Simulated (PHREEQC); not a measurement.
PHREEQC input (ion-association model, phreeqc.dat):

```
SOLUTION 1
  temp 25
  units mol/kgw
  pH 7 charge
  N(5) 0.034
  Cu(2) 0.017
  B 4.8e-05
  F 0.000192
  Cl 3.9e-05
  Na 3.9e-05
END
```

Output (species under 1e-08 mol/kgw left out):

```
Initial solution 1.

-----------------------------Solution composition------------------------------

	Elements           Molality       Moles

	B                 4.800e-05   4.800e-05
	Cl                3.900e-05   3.900e-05
	Cu(2)             1.700e-02   1.700e-02
	F                 1.920e-04   1.920e-04
	N(5)              3.400e-02   3.400e-02
	Na                3.900e-05   3.900e-05

----------------------------Description of solution----------------------------

                                       pH  =   3.843      Charge balance
                                       pe  =   4.000
    Specific Conductance (µS/cm,  25°C)  = 3584
                        Density (g/cm³)  =   0.99966
                               Volume (L)  =   1.00353
                        Activity of water  =   0.999
                 Ionic strength (mol/kgw)  =   5.116e-02
                       Mass of water (kg)  =   1.000e+00
                 Total alkalinity (eq/kg)  =  -1.920e-04
                       Temperature (°C)  =  25.00
                  Electrical balance (eq)  =   3.285e-16
 Percent error, 100*(Cat-|An|)/(Cat+|An|)  =   0.00
                               Iterations  =   9
                                  Total H  = 1.110128e+02
                                  Total O  = 5.560836e+01

----------------------------Distribution of species----------------------------

                                               Log       Log       Log    mole V
   Species          Molality    Activity  Molality  Activity     Gamma  cm³/mol

   H+              1.682e-04   1.435e-04    -3.774    -3.843    -0.069      0.00
   H2O             5.551e+01   9.991e-01     1.744    -0.000     0.000     18.07
B             4.800e-05
   H3BO3           4.799e-05   4.856e-05    -4.319    -4.314     0.005     39.23
Cl            3.900e-05
   Cl-             3.817e-05   3.102e-05    -4.418    -4.508    -0.090     18.26
   CuCl+           8.343e-07   6.798e-07    -6.079    -6.168    -0.089      0.83
Cu(2)         1.700e-02
   Cu+2            1.698e-02   8.141e-03    -1.770    -2.089    -0.319    -26.11
   CuF+            2.130e-05   1.747e-05    -4.672    -4.758    -0.086     (0)
   CuCl+           8.343e-07   6.798e-07    -6.079    -6.168    -0.089      0.83
   CuOH+           6.957e-07   5.669e-07    -6.158    -6.246    -0.089     (0)
   Cu2(OH)2+2      3.112e-07   1.406e-07    -6.507    -6.852    -0.345     (0)
F             1.920e-04
   F-              1.456e-04   1.179e-04    -3.837    -3.928    -0.092     -1.13
   HF              2.507e-05   2.537e-05    -4.601    -4.596     0.005     12.50
   CuF+            2.130e-05   1.747e-05    -4.672    -4.758    -0.086     (0)
   HF2-            1.400e-08   1.148e-08    -7.854    -7.940    -0.086     22.24
N(5)          3.400e-02
   NO3-            3.400e-02   2.736e-02    -1.469    -1.563    -0.094     29.68
Na            3.900e-05
   Na+             3.900e-05   3.212e-05    -4.409    -4.493    -0.084     -1.21

------------------------------Saturation indices-------------------------------

  Phase               SI** log IAP   log K(298 K,   1 atm)

  H2(g)           -15.74    -18.84   -3.10  H2
  H2O(g)           -1.50     -0.00    1.50  H2O
  Halite          -10.57     -9.00    1.57  NaCl
  O2(g)           -51.82    -54.71   -2.89  O2

**For a gas, SI = log10(fugacity). Fugacity = pressure * phi / 1 atm.
  For ideal gases, phi = 1.
```

This is a speciation only: nothing precipitates in the calculation. Species that the database lacks are ignored. Real BF4- forms and hydrolyses slowly; the run takes it at equilibrium. Rows of some solids may be left out of the saturation table. The pe isn't typed and stays at its default of 4, so the indices of metals, sulfur and redox gases mean little.
